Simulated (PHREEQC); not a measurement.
PHREEQC input (Pitzer model, pitzer.dat):

```
SOLUTION 1
  temp 64
  units mol/kgw
  pH 7 charge
  S(6) 0.046
  B 0.0052
  Na 0.0236
  Cl 0.021
END
```

Output:

```
Initial solution 1.

-----------------------------Solution composition------------------------------

	Elements           Molality       Moles

	B                 5.200e-03   5.200e-03
	Cl                2.100e-02   2.100e-02
	Na                2.360e-02   2.360e-02
	S(6)              4.600e-02   4.600e-02

----------------------------Description of solution----------------------------

                                       pH  =   1.389      Charge balance
                                       pe  =   4.000
    Specific Conductance (µS/cm,  64°C)  = 40263
                        Density (g/cm³)  =   0.98485
                               Volume (L)  =   1.02159
                        Activity of water  =   0.998
                 Ionic strength (mol/kgw)  =   8.355e-02
                       Mass of water (kg)  =   1.000e+00
                 Total alkalinity (eq/kg)  =  -8.940e-02
                       Temperature (°C)  =  64.00
                  Electrical balance (eq)  =   1.177e-11
 Percent error, 100*(Cat-|An|)/(Cat+|An|)  =   0.00
                               Iterations  =  16
                         Gamma iterations  =   4
                      Osmotic coefficient  =   0.92174
                         Density of water  =   0.98109
                                  Total H  = 1.111174e+02
                                  Total O  = 5.570582e+01

----------------------------Distribution of species----------------------------

                                                    MacInnes  MacInnes
                                MacInnes       Log       Log       Log    mole V
   Species          Molality    Activity  Molality  Activity     Gamma  cm³/mol

   H+              5.168e-02   4.086e-02    -1.287    -1.389    -0.102      0.00
   OH-             3.951e-12   2.914e-12   -11.403   -11.536    -0.132     -3.61
   H2O             5.551e+01   9.976e-01     1.744    -0.001     0.000     18.36
B             5.200e-03
   B(OH)3          5.200e-03   5.198e-03    -2.284    -2.284    -0.000     41.22
   B(OH)4-         1.006e-10   7.319e-11    -9.997   -10.136    -0.138     (0)
   B3O3(OH)4-      1.444e-13   1.024e-13   -12.841   -12.990    -0.149     (0)
   B4O5(OH)4-2     1.176e-22   3.235e-23   -21.929   -22.490    -0.561     (0)
Cl            2.100e-02
   Cl-             2.100e-02   1.616e-02    -1.678    -1.792    -0.114     18.29
Na            2.360e-02
   Na+             2.360e-02   1.851e-02    -1.627    -1.733    -0.106      0.14
S(6)          4.600e-02
   HSO4-           3.772e-02   2.966e-02    -1.423    -1.528    -0.104     41.73
   SO4-2           8.277e-03   2.415e-03    -2.082    -2.617    -0.535     16.76

------------------------------Saturation indices-------------------------------

  Phase               SI** log IAP   log K(337 K,   1 atm)

  Borax           -22.29     -9.83   12.46  Na2(B4O5(OH)4):8H2O
  Boric_acid,s     -2.25     -2.28   -0.03  B(OH)3
  H2O(g)           -0.63     -0.00    0.63  H2O
  Halite           -5.14     -3.52    1.62  NaCl
  Mirabilite       -6.05     -6.09   -0.04  Na2SO4:10H2O
  NaB5O8:5H2O     -17.66    -11.76    5.89  NaB5O8:5H2O
  NaBO2:4H2O      -12.20     -2.63    9.57  NaBO2:4H2O
  Thenardite       -5.59     -6.08   -0.50  Na2SO4

**For a gas, SI = log10(fugacity). Fugacity = pressure * phi / 1 atm.
  For ideal gases, phi = 1.
```

No solid was allowed to form. At this temperature some constants are extrapolated from 25 °C, and those without enthalpy data are left unchanged. Rows of some solids may be left out of the saturation table. The pe isn't typed and stays at its default of 4, so the indices of metals, sulfur and redox gases mean little. Solids whose constants lack an enthalpy keep their 25 °C log K in the table.
